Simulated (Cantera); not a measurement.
A Cantera script and what it prints.

```python
import numpy as np
import cantera as ct

gas_names = """
    C CCL CCL2 CCL3 CCL4 CH CHCL CHCL3 CH2 CH2CL2 CH3 CH3CL CH4 C2 C2CL2 C2CL4 C2CL6 C2H C2HCL
    C2H2,acetylene C2H2,vinylidene C2H3,vinyl C2H4 C2H5 C2H6 C3 C3H3,propargyl C3H4,allene C3H4,propyne
    C3H4,cyclo- C3H5,allyl C3H6,propylene C3H6,cyclo- C3H7,n-propyl C3H7,i-propyl C3H8 C4 C4H2
    C4H4,1,3-cyclo- C4H6,butadiene C4H6,2-butyne C4H6,cyclo- C4H8,1-butene C4H8,cis2-buten
    C4H8,tr2-butene C4H8,isobutene C4H8,cyclo- C4H9,n-butyl C4H9,i-butyl C4H9,s-butyl C4H9,t-butyl
    C4H10,isobutane C4H10,n-butane C5 C5H6,1,3cyclo- C5H8,cyclo- C5H10,1-pentene C5H10,cyclo-
    C5H11,pentyl C5H11,t-pentyl C5H12,n-pentane C5H12,i-pentane CH3C(CH3)2CH3 C6H2 C6H5,phenyl C6H6
    C6H10,cyclo- C6H12,1-hexene C6H12,cyclo- C6H13,n-hexyl C7H7,benzyl C7H8 C7H14,1-heptene
    C7H15,n-heptyl C7H16,n-heptane C8H8,styrene C8H10,ethylbenz C8H16,1-octene C8H17,n-octyl
    C8H18,isooctane C8H18,n-octane C9H19,n-nonyl C10H8,naphthale C10H21,n-decyl C12H9,o-bipheny
    C12H10,bipheny CL CL2 H HCL H2 Si SiC SiC2 SiC4H12 SiCL SiCL2 SiCL3 SiCL4 SiH SiHCL3 SiH2 SiH2CL2
    SiH3 SiH3CL SiH4 Si2 Si2C Si3
""".split()
cond_names = """
    C(gr) C6H6(L) C7H8(L) C8H18(L),n-octa Si(cr) Si(L) SiC(b)
""".split()


def load(file, names, dense=False):
    # The tables refer to 1 bar. Condensed volumes are neglected.
    table = {s.name: s for s in ct.Species.list_from_file(file)}
    out = []
    for n in names:
        d = dict(table[n].input_data)
        d["thermo"] = dict(d["thermo"], **{"reference-pressure": 1e5})
        if dense:
            d["equation-of-state"] = {"model": "constant-volume", "density": "1e6 g/cm^3"}
        out.append(ct.Species.from_dict(d))
    return out


gas = ct.Solution(thermo="ideal-gas", species=load("nasa_gas.yaml", gas_names))
cond = {s.name: ct.Solution(thermo="fixed-stoichiometry", species=[s], name=s.name)
        for s in load("nasa_condensed.yaml", cond_names, dense=True)}
atoms = {
    'SiCl4': {'Si': 1, 'CL': 4},
    'C3H8': {'C': 3, 'H': 8},
    'H2': {'H': 2},
    'CH4': {'C': 1, 'H': 4},
}
top_T = {'C(gr)': 4500, 'SiC(b)': 3050}  # K; cautious upper limits of use, not melting points


def equilibrate(T, P, feed):
    n = {}
    for name, mol in feed.items():
        for a, k in atoms[name].items():
            n[a] = n.get(a, 0.0) + k * mol
    gas.TPX = T, P, n
    mass = sum(n.values()) * gas.mean_molecular_weight
    gas.equilibrate("TP")
    valid = [c for c in cond.values() if c.min_temp <= T <= top_T.get(c.name, c.max_temp)]
    mix = ct.Mixture([(gas, mass / gas.mean_molecular_weight)] + [(c, 0.0) for c in valid])
    mix.T, mix.P = T, P
    mix.equilibrate("TP", solver="vcs", rtol=1e-11, max_steps=5000)
    return mix


results = []
feed = {'SiCl4': 1, 'C3H8': 0.031, 'H2': 14, 'CH4': 2.7}  # mol
T = 1650  # K
P = 1200  # Pa
mix = equilibrate(T, P, feed)
results.append((T, P, feed, dict(zip(mix.species_names, mix.species_moles))))
print(gas.report(threshold=1e-05))
for i in range(1, mix.n_phases):
    print(f"{mix.phase(i).name:16s} {mix.phase_moles(i):12.5e} mol")
```

Result:

```
       temperature   1650 K
          pressure   1200 Pa
           density   0.00074052 kg/m^3
  mean mol. weight   8.4659 kg/kmol
   phase of matter   gas

                          1 kg             1 kmol
                     ---------------   ---------------
          enthalpy        2.9083e+06        2.4622e+07  J
   internal energy        1.2878e+06        1.0903e+07  J
           entropy             27605         2.337e+05  J/K
    Gibbs function        -4.264e+07       -3.6099e+08  J
 heat capacity c_p              3931             33279  J/K
 heat capacity c_v            2948.9             24965  J/K

                      mass frac. Y      mole frac. X     chem. pot. / RT
                     ---------------   ---------------   ---------------
               CH4        2.0088e-05        1.0601e-05           -49.395
    C2H2,acetylene        0.00011439        3.7191e-05           -28.255
                CL        0.00054848        0.00013098           -26.794
                 H        8.9158e-05        0.00074882           -11.756
               HCL           0.78339           0.18191            -38.55
                H2           0.19415           0.81532           -23.512
             SiCL2          0.020952          0.001792           -62.803
             SiCL3        0.00065274        4.1106e-05           -89.597
     [ +101 minor]        8.1428e-05        5.9004e-06

C(gr)             1.83076e+00 mol
Si(cr)            0.00000e+00 mol
SiC(b)            9.60407e-01 mol
```

These are equilibrium values from Cantera (NASA tables, ideal gas, pure condensed phases), not measurements of a reactor. The tables' values for SiCl3 are old estimates; treat these amounts as uncertain.
